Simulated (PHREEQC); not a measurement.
PHREEQC input (ion-association model, wateq4f.dat):

```
SOLUTION 1
  temp 41
  units mol/kgw
  pH 7 charge
  F 0.01003
  N(-3) 0.00053
  Cl 0.0012
END
```

Output (species under 1e-08 mol/kgw left out):

```
Initial solution 1.

-----------------------------Solution composition------------------------------

	Elements           Molality       Moles

	Cl                1.200e-03   1.200e-03
	F                 1.003e-02   1.003e-02
	N(-3)             5.300e-04   5.300e-04

----------------------------Description of solution----------------------------

                                       pH  =   2.626      Charge balance
                                       pe  =   4.000
                        Activity of water  =   1.000
                 Ionic strength (mol/kgw)  =   3.034e-03
                       Mass of water (kg)  =   1.000e+00
                 Total alkalinity (eq/kg)  =  -1.070e-02
                       Temperature (°C)  =  41.00
                  Electrical balance (eq)  =  -1.119e-12
 Percent error, 100*(Cat-|An|)/(Cat+|An|)  =  -0.00
                               Iterations  =   7
                                  Total H  = 1.110253e+02
                                  Total O  = 5.550622e+01

----------------------------Distribution of species----------------------------

                                               Log       Log       Log    mole V
   Species          Molality    Activity  Molality  Activity     Gamma  cm³/mol

   H+              2.504e-03   2.365e-03    -2.601    -2.626    -0.025      0.00
   H2O             5.551e+01   9.998e-01     1.744    -0.000     0.000     18.16
Cl            1.200e-03
   Cl-             1.200e-03   1.127e-03    -2.921    -2.948    -0.027     (0)
F             1.003e-02
   HF              7.954e-03   7.959e-03    -2.099    -2.099     0.000     (0)
   F-              1.775e-03   1.667e-03    -2.751    -2.778    -0.027     (0)
   H2F2            9.107e-05   9.113e-05    -4.041    -4.040     0.000     (0)
   HF2-            5.955e-05   5.593e-05    -4.225    -4.252    -0.027     (0)
N(-3)         5.300e-04
   NH4+            5.300e-04   4.981e-04    -3.276    -3.303    -0.027     (0)

------------------------------Saturation indices-------------------------------

  Phase               SI** log IAP   log K(314 K,   1 atm)

  H2(g)           -13.25    -16.47   -3.22  H2
  H2O(g)           -1.12     -0.00    1.12  H2O
  NH3(g)          -10.92     -9.46    1.47  NH3
  O2(g)           -51.55    -54.54   -2.99  O2

**For a gas, SI = log10(fugacity). Fugacity = pressure * phi / 1 atm.
  For ideal gases, phi = 1.
```

No solid was allowed to form. At this temperature some constants are extrapolated from 25 °C, and those without enthalpy data are left unchanged. Rows of some solids may be left out of the saturation table. The pe isn't typed and stays at its default of 4, so the indices of metals, sulfur and redox gases mean little. Solids whose constants lack an enthalpy keep their 25 °C log K in the table.
